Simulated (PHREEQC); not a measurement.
Part of a PHREEQC output (ion-association model, phreeqc.dat) (species under 1e-09 mol/kgw left out):

```
Initial solution 1.

-----------------------------Solution composition------------------------------

	Elements           Molality       Moles

	B                 5.800e-04   5.800e-04
	F                 9.140e-03   9.140e-03
	N(-3)             2.300e-03   2.300e-03
	Si                3.700e-04   3.700e-04

----------------------------Description of solution----------------------------

                                       pH  =   3.050      Charge balance
                                       pe  =   4.000
    Specific Conductance (µS/cm,  38°C)  = 774
                        Density (g/cm³)  =   0.99310
                               Volume (L)  =   1.00720
                        Activity of water  =   1.000
                 Ionic strength (mol/kgw)  =   3.602e-03
                       Mass of water (kg)  =   1.000e+00
                 Total alkalinity (eq/kg)  =  -6.840e-03
                       Temperature (°C)  =  38.00
                  Electrical balance (eq)  =  -5.671e-15
 Percent error, 100*(Cat-|An|)/(Cat+|An|)  =  -0.00
                               Iterations  =  18
                                  Total H  = 1.110266e+02
                                  Total O  = 5.550691e+01

----------------------------Distribution of species----------------------------

                                               Log       Log       Log    mole V
   Species          Molality    Activity  Molality  Activity     Gamma  cm³/mol

   H+              9.471e-04   8.908e-04    -3.024    -3.050    -0.027      0.00
   H2O             5.551e+01   9.998e-01     1.744    -0.000     0.000     18.14
B             5.800e-04
   BF4-            3.286e-04   3.074e-04    -3.483    -3.512    -0.029     (0)
   H3BO3           1.738e-04   1.740e-04    -3.760    -3.760     0.000     40.07
   BF3OH-          4.681e-05   4.379e-05    -4.330    -4.359    -0.029     (0)
   BF2(OH)2-       3.062e-05   2.864e-05    -4.514    -4.543    -0.029     (0)
   BF(OH)3-        1.658e-07   1.551e-07    -6.780    -6.809    -0.029     (0)
F             9.140e-03
   HF              3.336e-03   3.339e-03    -2.477    -2.476     0.000     13.00
   F-              2.103e-03   1.966e-03    -2.677    -2.706    -0.029     -1.29
   SiF6-2          3.544e-04   2.726e-04    -3.450    -3.565    -0.114     43.18
   BF4-            3.286e-04   3.074e-04    -3.483    -3.512    -0.029     (0)
   BF3OH-          4.681e-05   4.379e-05    -4.330    -4.359    -0.029     (0)
   BF2(OH)2-       3.062e-05   2.864e-05    -4.514    -4.543    -0.029     (0)
   HF2-            2.919e-05   2.730e-05    -4.535    -4.564    -0.029     22.50
   BF(OH)3-        1.658e-07   1.551e-07    -6.780    -6.809    -0.029     (0)
N(-3)         2.300e-03
   NH4+            2.300e-03   2.147e-03    -2.638    -2.668    -0.030     18.25
   NH3             3.303e-09   3.306e-09    -8.481    -8.481     0.000     24.78
Si            3.700e-04
   SiF6-2          3.544e-04   2.726e-04    -3.450    -3.565    -0.114     43.18
   H4SiO4          1.558e-05   1.559e-05    -4.807    -4.807     0.000     51.15

------------------------------Saturation indices-------------------------------

  Phase               SI** log IAP   log K(311 K,   1 atm)

  Chalcedony       -1.40     -4.81   -3.41  SiO2
  H2(g)           -14.18    -17.30   -3.13  H2
  H2O(g)           -1.18     -0.00    1.18  H2O
  NH3(g)          -10.02     -8.48    1.54  NH3
  O2(g)           -50.78    -53.75   -2.97  O2
  Quartz           -1.01     -4.81   -3.80  SiO2
  SiO2(a)          -2.20     -4.81   -2.61  SiO2

**For a gas, SI = log10(fugacity). Fugacity = pressure * phi / 1 atm.
  For ideal gases, phi = 1.
```

Q: What share of the Si does its main species hold, and what mean charge does dissolved Si carry?

A: SiF6-2 holds 96 % of the Si; over all its species the charge per Si is -1.92.

This is a speciation only: nothing precipitates in the calculation. At this temperature some constants are extrapolated from 25 °C, and those without enthalpy data are left unchanged. SiF6-2 is the database's only silicon fluoride. Real BF4- forms and hydrolyses slowly; the run takes it at equilibrium. Rows of some solids may be left out of the saturation table. The pe isn't typed and stays at its default of 4, so the indices of metals, sulfur and redox gases mean little. The printed conductance leaves out ions that have no diffusion coefficient in the database. Solids whose constants lack an enthalpy keep their 25 °C log K in the table.
